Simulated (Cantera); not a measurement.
A Cantera script and what it prints.

```python
import numpy as np
import cantera as ct

gas_names = [...]  # 139 gases of nasa_gas.yaml made of C, H, N, O, Ti
cond_names = """
    C(gr) C6H6(L) C7H8(L) C8H18(L),n-octa H2O(s) H2O(L) Ti(a) Ti(b) Ti(L) TiC(s) TiC(L) TiN(s) TiN(L)
    TiO(a) TiO(b) TiO(L) TiO2(ru) TiO2(L) Ti2O3(a) Ti2O3(b) Ti2O3(L) Ti3O5(a) Ti3O5(b) Ti3O5(L) Ti4O7(s)
    Ti4O7(L)
""".split()


# ... load() reads the species with a 1 bar reference pressure and builds the phases ...
atoms = {
    'Ti(OiPr)4': {'Ti': 1, 'C': 12, 'H': 28, 'O': 4},
    'H2O': {'H': 2, 'O': 1},
    'N2': {'N': 2},
    'H2': {'H': 2},
}
top_T = {'C(gr)': 4500}  # K; cautious upper limits of use, not melting points


# ... equilibrate(T, P, feed) seeds the gas with the atoms and calls Mixture.equilibrate('TP', solver="vcs", rtol=1e-11, max_steps=5000) ...
results = []
feed = {'Ti(OiPr)4': 1, 'H2O': 24, 'N2': 290, 'H2': 1.3}  # mol
T = 1500  # K
P = 13332.2  # Pa
mix = equilibrate(T, P, feed)
results.append((T, P, feed, dict(zip(mix.species_names, mix.species_moles))))
print(gas.report(threshold=1e-05))
for i in range(1, mix.n_phases):
    print(f"{mix.phase(i).name:16s} {mix.phase_moles(i):12.5e} mol")
```

Output:

```
       temperature   1500 K
          pressure   13332 Pa
           density   0.027448 kg/m^3
  mean mol. weight   25.676 kg/kmol
   phase of matter   gas

                          1 kg             1 kmol
                     ---------------   ---------------
          enthalpy        9.6109e+05        2.4677e+07  J
   internal energy        4.7537e+05        1.2206e+07  J
           entropy             10099         2.593e+05  J/K
    Gibbs function       -1.4187e+07       -3.6428e+08  J
 heat capacity c_p            1369.3             35159  J/K
 heat capacity c_v            1045.5             26844  J/K

                      mass frac. Y      mole frac. X     chem. pot. / RT
                     ---------------   ---------------   ---------------
                CO           0.03266          0.029939            -41.15
               CO2         0.0089477         0.0052204           -69.015
                 H         5.331e-07        1.3579e-05           -11.576
                H2         0.0062295          0.079341           -23.152
               H2O          0.025117          0.035799           -51.017
                N2           0.92704           0.84969            -28.19
     [ +133 minor]        2.4156e-07        3.5641e-07

C(gr)             0.00000e+00 mol
Ti(b)             0.00000e+00 mol
TiC(s)            0.00000e+00 mol
TiN(s)            0.00000e+00 mol
TiO(b)            0.00000e+00 mol
TiO2(ru)          1.00000e+00 mol
Ti2O3(b)          0.00000e+00 mol
Ti3O5(b)          0.00000e+00 mol
Ti4O7(s)          0.00000e+00 mol
```

Cantera equilibrium calculation (NASA polynomials, part measured and part estimated; ideal gas, pure solids and liquids). The feed counts by its element totals alone.
